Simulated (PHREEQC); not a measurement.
**Ultrapure water in contact with air or piping: an equilibrium model**

Synthetic water in mg/kgw, 25 °C, pH 5.94, pe 12.5: Na 0.279; K 0.0255; Ca 0.0115; Mg 0.00998; Cl 0.223; S(6) as SO4 0.163; Alkalinity as HCO3 0.281; Cd 0.00174; Si as SiO2 0.00193; Cu(2) 0.00167.

Valence states are taken as typed.

Computed with PHREEQC (ion-association model, wateq4f.dat).

Problem. Give the saturation index SI = log(IAP/K) of Chalcedony (SiO2), Cu(OH)2 (Cu(OH)2), before anything precipitates. Which could form?

Solution. Chalcedony -3.94; Cu(OH)2 -4.36. All of them are undersaturated. (pH 5.94.)

A positive SI says that a solid can form, not how fast.
